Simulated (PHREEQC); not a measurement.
# Brine: speciation

A solution holds 0.64 mol NaCl, 0.017 mol H3BO3 and 0.00013 mol H4SiO4 per kg of water, at 25 °C. Closed to the air; pH follows from the charge balance.

All values are PHREEQC results (Pitzer model, pitzer.dat), not measurements.

Task: Give the saturation index SI = log(IAP/K) of SiO2(a) (SiO2), Boric_acid,s (B(OH)3), Halite (NaCl), before anything precipitates. Which could form?

Result: SiO2(a) -1.17; Boric_acid,s -1.74; Halite -2.32. All of them are undersaturated. (pH 5.37.)

A positive SI says that a solid can form, not how fast.
